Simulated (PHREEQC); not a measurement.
Model water analysis in mg/L, 10 °C, pH 7.09, pe 12.4:

| constituent | mg/L |
|---|---|
| Na | 3180 |
| K | 9.72 |
| Ca | 760 |
| Mg | 322 |
| Cl | 5710 |
| S(6) as SO4 | 2010 |
| Alkalinity as HCO3 | 0.106 |
| Sr | 25.8 |

Valence states are taken as typed.

The numbers come from PHREEQC with the ion-association model, phreeqc.dat.

| Property | Value |
|---|---|
| ionic strength | 0.234 mol/kgw |
| activity of water | 0.994 |
| specific conductance | 12500 µS/cm |
| density | 1.009 g/cm³ |
| charge-balance error | 0.2 % |

```
species  molality  activity   log γ
-------  --------  --------  ------
Cl-         0.163     0.116  -0.149
Na+         0.138     0.103  -0.127
Ca+2       0.0162   0.00513  -0.500
SO4-2      0.0136   0.00385  -0.548
Mg+2       0.0112   0.00381  -0.469
CaSO4     0.00296   0.00312   0.023
NaSO4-    0.00242   0.00179  -0.130
MgSO4     0.00217   0.00229   0.023
Sr+2     0.000251   7.97e-5  -0.498
K+       0.000247  0.000174  -0.152
SrSO4     4.70e-5   4.96e-5   0.023
KSO4-     4.82e-6   3.57e-6  -0.130
```

This is a speciation only: nothing precipitates in the calculation. Examples of supersaturated solids here: Celestite. Others may be too. At this temperature some constants are extrapolated from 25 °C, and those without enthalpy data are left unchanged.
